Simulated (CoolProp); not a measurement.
A single-stage vapour-compression cycle with the fluid: evaporating at 233.15 K (dew point), condensing at 292.15 K (bubble point), superheat 0 K, subcooling 0 K, compressor efficiency 0.85, no pressure losses. The same conditions are run with several fluids, on thermodynamics alone (safety and materials aside).

The numbers come from the reference Helmholtz-energy equation of state of each fluid (carbonyl sulfide: Lemmon 2006; R124: de Vries 1995; R1234yf: Lemmon 2022; R1123: Akasaka 2020; R410A: Lemmon 2003; hydrogen sulfide: Lemmon 2006) in CoolProp. Blends and air are pseudo-pure fits.

```
fluid             cooling COP  pressure ratio  discharge temperature (K)  refrigerating effect (kJ/kg)  volumetric capacity (kJ/m³)
----------------  -----------  --------------  -------------------------  ----------------------------  ---------------------------
carbonyl sulfide         2.64            6.94                      367.3                           228                         1160
R124                     2.57            12.0                      305.1                           115                          218
R1234yf                  2.42            9.24                      299.0                           111                          420
R1123                    2.32            6.75                      318.5                           124                         1530
R410A                    2.49            8.05                      336.3                           175                         1220
hydrogen sulfide         2.57            6.77                      395.8                           399                         1880
```
